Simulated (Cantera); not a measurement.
Reactions in the system H-N-Nb-O

Standard-state values (1 bar) from the NASA 1993 polynomials, evaluated with Cantera. Values are per mole of reaction as written; species without (g) are pure solids or liquids, kept so even where they would boil at 1 bar. NbO: taken at fixed stoichiometry.

2 NbO + O2(g) ⇌ 2 NbO2

```
T (K)  ΔH° (kJ)  ΔS° (J/K)  ΔG° (kJ)  log10 K  condensed phases
-----  --------  ---------  --------  -------  ----------------
625      -746.8     -180.2    -634.2    53.00   NbO(s), NbO2(s)
825      -742.4     -174.2    -598.7    37.91   NbO(s), NbO2(s)
1025     -735.7     -166.9    -564.6    28.77   NbO(s), NbO2(s)
1225     -720.7     -153.4    -532.8    22.72   NbO(s), NbO2(s)
1425     -716.5     -150.2    -502.5    18.42   NbO(s), NbO2(s)
1625     -713.2     -148.0    -472.7    15.19   NbO(s), NbO2(s)
1825     -710.6     -146.5    -443.3    12.69   NbO(s), NbO2(s)
2025     -708.9     -145.6    -414.1    10.68   NbO(s), NbO2(s)
2225     -693.5     -137.3    -388.1     9.11   NbO(l), NbO2(l)
```

2 NH3(g) + 8 NbO ⇌ 8 Nb + 2 NO(g) + 3 H2O2(g)

| T (K) | ΔH° (kJ) | ΔS° (J/K) | ΔG° (kJ) | log10 K | condensed phases |
|---|---|---|---|---|---|
| 625 | 3213.4 | 642.6 | 2811.8 | -234.99 | NbO(s), Nb(s) |
| 825 | 3205.8 | 632.0 | 2684.3 | -169.96 | NbO(s), Nb(s) |
| 1025 | 3197.3 | 622.8 | 2558.9 | -130.40 | NbO(s), Nb(s) |
| 1225 | 3187.3 | 614.0 | 2435.2 | -103.84 | NbO(s), Nb(s) |
| 1425 | 3176.2 | 605.6 | 2313.2 | -84.79 | NbO(s), Nb(s) |
| 1625 | 3164.1 | 597.7 | 2192.9 | -70.49 | NbO(s), Nb(s) |
| 1825 | 3151.3 | 590.2 | 2074.2 | -59.36 | NbO(s), Nb(s) |
| 2025 | 3138.0 | 583.3 | 1956.8 | -50.47 | NbO(s), Nb(s) |
| 2225 | 2441.7 | 268.0 | 1845.4 | -43.32 | NbO(l), Nb(s) |
